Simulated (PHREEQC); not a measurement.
PHREEQC input (ion-association model, wateq4f.dat):

```
SOLUTION 1
  temp 12
  units mol/kgw
  pH 7 charge
  Cl 0.2178
  Cu(2) 0.064
  Na 0.088
END
```

Output (species under 1e-12 mol/kgw left out):

```
Initial solution 1.

-----------------------------Solution composition------------------------------

	Elements           Molality       Moles

	Cl                2.178e-01   2.178e-01
	Cu(2)             6.400e-02   6.400e-02
	Na                8.800e-02   8.800e-02

----------------------------Description of solution----------------------------

                                       pH  =   2.847      Charge balance
                                       pe  =   4.000
                        Activity of water  =   0.994
                 Ionic strength (mol/kgw)  =   2.707e-01
                       Mass of water (kg)  =   1.000e+00
                 Total alkalinity (eq/kg)  =  -1.800e-03
                       Temperature (°C)  =  12.00
                  Electrical balance (eq)  =   4.990e-15
 Percent error, 100*(Cat-|An|)/(Cat+|An|)  =   0.00
                               Iterations  =   8
                                  Total H  = 1.110142e+02
                                  Total O  = 5.550622e+01

----------------------------Distribution of species----------------------------

                                               Log       Log       Log    mole V
   Species          Molality    Activity  Molality  Activity     Gamma  cm³/mol

   H+              1.800e-03   1.421e-03    -2.745    -2.847    -0.103      0.00
   OH-             3.550e-12   2.439e-12   -11.450   -11.613    -0.163     (0)
   H2O             5.551e+01   9.938e-01     1.744    -0.003     0.000     18.03
Cl            2.178e-01
   Cl-             2.121e-01   1.471e-01    -0.673    -0.832    -0.159     (0)
   CuCl+           5.203e-03   3.644e-03    -2.284    -2.438    -0.155     (0)
   CuCl2           2.336e-04   2.486e-04    -3.632    -3.605     0.027     (0)
   CuCl3-          1.456e-07   1.020e-07    -6.837    -6.991    -0.155     (0)
   CuCl4-2         2.003e-10   5.490e-11    -9.698   -10.260    -0.562     (0)
Cu(2)         6.400e-02
   Cu+2            5.856e-02   1.790e-02    -1.232    -1.747    -0.515     (0)
   CuCl+           5.203e-03   3.644e-03    -2.284    -2.438    -0.155     (0)
   CuCl2           2.336e-04   2.486e-04    -3.632    -3.605     0.027     (0)
   CuOH+           1.788e-07   1.252e-07    -6.748    -6.902    -0.155     (0)
   CuCl3-          1.456e-07   1.020e-07    -6.837    -6.991    -0.155     (0)
   Cu2(OH)2+2      5.910e-09   1.779e-09    -8.228    -8.750    -0.521     (0)
   CuCl4-2         2.003e-10   5.490e-11    -9.698   -10.260    -0.562     (0)
   Cu(OH)2         1.719e-10   1.830e-10    -9.765    -9.738     0.027     (0)
Na            8.800e-02
   Na+             8.800e-02   6.458e-02    -1.056    -1.190    -0.134     (0)

------------------------------Saturation indices-------------------------------

  Phase               SI** log IAP   log K(285 K,   1 atm)

  Atacamite        -3.76      4.21    7.96  Cu2(OH)3Cl
  Cu(OH)2          -5.21      3.94    9.15  Cu(OH)2
  H2(g)           -13.69    -16.79   -3.09  H2
  H2O(g)           -1.86     -0.00    1.86  H2O
  Halite           -3.57     -2.02    1.55  NaCl
  Melanothallite   -7.55     -3.41    4.14  CuCl2
  O2(g)           -60.42    -63.20   -2.78  O2
  Tenorite         -4.18      3.95    8.13  CuO

**For a gas, SI = log10(fugacity). Fugacity = pressure * phi / 1 atm.
  For ideal gases, phi = 1.
```

No solid was allowed to form. Away from 25 °C the constants follow the database's enthalpies or fits; those with neither stay at their 25 °C values. Rows of some solids may be left out of the saturation table. The pe isn't typed and stays at its default of 4, so the indices of metals, sulfur and redox gases mean little. Solids whose constants lack an enthalpy keep their 25 °C log K in the table.
